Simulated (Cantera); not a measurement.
Charge: 1 mol Al₂O₃, 2.7 mol MgO, 27 mol H₂, equilibrated at 1723 K and 0.000260 bar.

Cantera equilibrium calculation (NASA polynomials, part measured and part estimated; ideal gas, pure solids and liquids). Candidate condensed phases: Al, Al₂O₃, H₂O, Mg, MgAl₂O₄, MgO, Mg(OH)₂; 25 gas species. Mutual solubility and eutectic melting of coexisting phases are not modelled. Condensed phases not in the tables: alloys, solid solutions and most ternary compounds. The numbers say what is thermodynamically allowed, not how fast it happens.

Base state: H₂ 0.942, Mg 0.0233, H₂O 0.0233, H 0.0110, OH 1.49e-5, MgOH 1.04e-5 (mole fractions); condensed: MgAl₂O₄(s) + MgO(s).

What changes in the equilibrium state with this change: Al₂O₃ replaced by SiO₂?


```csv
species,before,after
H₂,0.942,0.941
H₂O,0.0233,0.0238
Mg,0.0233,0.0228
SiO,0,0.000970
H,0.0110,0.0110
OH,1.49e-5,1.52e-5
MgOH,1.04e-5,1.04e-5
"MgAl₂O₄(s), mol",1.000,0
"MgO(s), mol",1.05,0.119
"Mg₂SiO₄(s), mol",0,0.973
```
Further candidate phases: MgSiO₃, Mg₂SiO₄, Si, SiO₂.
